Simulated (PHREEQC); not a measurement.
## Acid mine or pickling water

Synthetic water in mmol/kgw, 90 °C, pH 2.58, pe 9.7:

```
constituent  mmol/kgw
-----------  --------
Na               1.28
K             0.00777
Ca               2.01
Mg              0.962
Cl                1.3
S(6)             5.58
Sr              0.216
Pb              0.157
```

Na is adjusted to close the charge balance.
Valence states are taken as typed.

The numbers come from PHREEQC with the ion-association model, phreeqc.dat.

This is a speciation only: nothing precipitates in the calculation.

**Question.** What ionic strength does the model give?

**Answer.** ionic strength 0.0132 mol/kgw.

**Question.** In which forms is K present?

**Answer.** K+ 98 %, KSO4- 2.5 % of the K.

Saturation is exceeded, for instance for Anglesite, Celestite; the values hold only as long as no solid forms. Constants without temperature data keep their 25 °C values here.
